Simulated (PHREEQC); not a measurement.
Make-up at 25 °C: 92 mmol/kgw BaCl2, 0.25 mmol/kgw Na2SO4 and 0.042 mmol/kgw H4SiO4. Closed to the air; pH follows from the charge balance.

All values are PHREEQC results (ion-association model, phreeqc.dat), not measurements.

Precipitation was switched off in this run.

**Question.** Estimate the pH, specific conductance.

**Answer.** pH 6.85; specific conductance 17600 µS/cm.

**Question.** In which forms is S present?

**Answer.** BaSO4 74 %, SO4-2 26 % of the S.

Saturation is exceeded, for instance for Barite; the values hold only as long as no solid forms. Species that the database lacks are ignored.
